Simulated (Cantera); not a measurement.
An isothermal, constant-pressure homogeneous reactor starts with 0.680 % C2H6, 2.14 % O2, 97.2 % N2, equivalence ratio 1.1, at 975 K and 260000 Pa.

Cantera simulation using GRI-Mech 3.0 (53 species, 325 reactions); the numbers are that mechanism's predictions, not measurements. Below about 1000 K GRI-Mech 3.0 lacks low-temperature oxidation paths. The temperature is held fixed by assumption; the heat of reaction is taken as removed at once.

x: mole fraction; the columns are a selection and need not sum to one.

| t (s) | x C2H6 | x O2 | x C2H | x CH4 | x O | x H |
|---|---|---|---|---|---|---|
| 1.00e-6 | 0.00680 | 0.0214 | <1e-12 | <1e-12 | <1e-12 | <1e-12 |
| 6.09e-6 | 0.00680 | 0.0214 | <1e-12 | <1e-12 | <1e-12 | <1e-12 |
| 3.71e-5 | 0.00680 | 0.0214 | <1e-12 | 3.24e-12 | <1e-12 | <1e-12 |
| 0.000226 | 0.00680 | 0.0214 | <1e-12 | 1.13e-10 | <1e-12 | <1e-12 |
| 0.00137 | 0.00680 | 0.0214 | <1e-12 | 2.97e-9 | <1e-12 | 1.01e-12 |
| 0.00837 | 0.00680 | 0.0214 | <1e-12 | 3.40e-8 | <1e-12 | 2.07e-12 |
| 0.0509 | 0.00680 | 0.0214 | <1e-12 | 2.07e-7 | <1e-12 | 6.40e-12 |
| 0.310 | 0.00679 | 0.0214 | <1e-12 | 8.88e-7 | 1.99e-12 | 4.05e-11 |
| 1.89 | 1.06e-6 | 0.00281 | <1e-12 | 5.03e-5 | 2.51e-8 | ? |
| 11.5 | 2.17e-11 | 4.90e-5 | <1e-12 | 3.77e-7 | 8.90e-10 | ? |
| 70.0 | 2.70e-12 | 2.45e-8 | <1e-12 | 3.04e-7 | <1e-12 | ? |

**Question.** Complete the blanks.

**Answer.** 
- 1.89, x H: 1.36e-7
- 11.5, x H: 6.00e-8
- 70.0, x H: 4.73e-9
